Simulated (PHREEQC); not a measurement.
Part of a PHREEQC output (ion-association model, phreeqc.dat) (species under 1e-09 mol/kgw left out):

```
Initial solution 1.

-----------------------------Solution composition------------------------------

	Elements           Molality       Moles

	C(4)              3.382e-02   3.382e-02  Equilibrium with CO2(g)
	Cl                3.800e-03   3.800e-03
	F                 2.870e-02   2.870e-02
	Tma               3.700e-03   3.700e-03

----------------------------Description of solution----------------------------

                                       pH  =   2.373      Charge balance
                                       pe  =   4.000
    Specific Conductance (µS/cm,  25°C)  = 1995
                        Density (g/cm³)  =   0.99798
                               Volume (L)  =   1.00450
                        Activity of water  =   0.999
                 Ionic strength (mol/kgw)  =   8.314e-03
                       Mass of water (kg)  =   1.000e+00
                 Total alkalinity (eq/kg)  =  -2.880e-02
                       Total CO2 (mol/kg)  =   3.382e-02
                       Temperature (°C)  =  25.00
                  Electrical balance (eq)  =  -3.074e-13
 Percent error, 100*(Cat-|An|)/(Cat+|An|)  =  -0.00
                               Iterations  =  11
                                  Total H  = 1.110412e+02
                                  Total O  = 5.557386e+01

----------------------------Distribution of species----------------------------

                                               Log       Log       Log    mole V
   Species          Molality    Activity  Molality  Activity     Gamma  cm³/mol

   H+              4.614e-03   4.241e-03    -2.336    -2.373    -0.037      0.00
   H2O             5.551e+01   9.987e-01     1.744    -0.001     0.000     18.07
C(4)          3.382e-02
   CO2             3.377e-02   3.384e-02    -1.471    -1.471     0.001     34.43
   (CO2)2          2.098e-05   2.102e-05    -4.678    -4.677     0.001     68.87
   HCO3-           3.887e-06   3.544e-06    -5.410    -5.450    -0.040     24.76
Cl            3.800e-03
   Cl-             3.800e-03   3.451e-03    -2.420    -2.462    -0.042     18.13
F             2.870e-02
   HF              2.381e-02   2.386e-02    -1.623    -1.622     0.001     12.50
   F-              4.133e-03   3.751e-03    -2.384    -2.426    -0.042     -1.26
   HF2-            3.777e-04   3.434e-04    -3.423    -3.464    -0.041     22.12
Tma           3.700e-03
   Tma+            3.700e-03   3.363e-03    -2.432    -2.473    -0.042     (0)

------------------------------Saturation indices-------------------------------

  Phase               SI** log IAP   log K(298 K,   1 atm)

  CO2(g)           -0.00     -1.47   -1.47  CO2	 Pressure   1.0 atm, phi 0.994
  H2(g)           -12.79    -15.90   -3.10  H2
  H2O(g)           -1.50     -0.00    1.50  H2O
  O2(g)           -57.70    -60.59   -2.89  O2

**For a gas, SI = log10(fugacity). Fugacity = pressure * phi / 1 atm.
  For ideal gases, phi = 1.
```

### Question
What share of the F does its main species hold, and what mean charge does dissolved F carry?

### Answer
HF holds 83 % of the F; over all its species the charge per F is -0.16.

Precipitation was switched off in this run. (CH3)4N+ isn't in the database: it is added as a free cation with an ion size of 4 Å. Rows of some solids may be left out of the saturation table. The pe isn't typed and stays at its default of 4, so the indices of metals, sulfur and redox gases mean little. The printed conductance leaves out ions that have no diffusion coefficient in the database.
